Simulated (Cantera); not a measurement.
A Cantera script and what it prints.

```python
import numpy as np
import cantera as ct

gas_names = """
    F FO FO2 F2 F2O FS2F,fluorodisu H HF HOF HO2 HSO3F H2 H2F2 H2O H2O2 H2S H2SO4 H3F3 H4F4 H5F5 H6F6
    H7F7 O OH O2 O3 S SF SF2 SF3 SF4 SF5 SF6 SH SO SOF2 SO2 SO2F2 SO3 S2 S2F2,thiothiony S2O S8
""".split()
cond_names = """
    H2O(s) H2O(L) H2SO4(L) S(cr1) S(cr2) S(L)
""".split()


# ... load() reads the species with a 1 bar reference pressure and builds the phases ...
atoms = {
    'HF': {'H': 1, 'F': 1},
    'SO2': {'S': 1, 'O': 2},
    'H2': {'H': 2},
}
top_T = {}  # K; cautious upper limits of use, not melting points


# ... equilibrate(T, P, feed) seeds the gas with the atoms and calls Mixture.equilibrate('TP', solver="vcs", rtol=1e-11, max_steps=5000) ...
results = []
feed = {'HF': 1, 'SO2': 0.014, 'H2': 0.17}  # mol
T = 1425  # K
P = 133.322  # Pa
mix = equilibrate(T, P, feed)
results.append((T, P, feed, dict(zip(mix.species_names, mix.species_moles))))
x = sorted(zip(gas.X, gas.species_names), reverse=True)
print(f"T = {T:g} K  P = {P:g} Pa  gas = {mix.phase_moles(0):.4g} mol")
print("   x: " + "  ".join(f"{s} {v:.3e}" for v, s in x if v > 1e-05))
print("   condensed (mol): " + ("  ".join(f"{mix.phase(i).name} {mix.phase_moles(i):.4g}"
      for i in range(1, mix.n_phases) if mix.phase_moles(i) > 1e-12) or "none"))
```

Output:

```
T = 1425 K  P = 133.322 Pa  gas = 1.176 mol
   x: HF 8.502e-01  H2 1.192e-01  H2O 2.356e-02  S2 4.901e-03  H2S 1.623e-03  SH 2.862e-04  SO2 8.933e-05  SO 6.741e-05  H 6.450e-05  S 3.122e-05
   condensed (mol): none
```

Method: chemical equilibrium by Gibbs-energy minimisation in Cantera with the NASA 1993 tables (ideal gas, pure condensed phases).
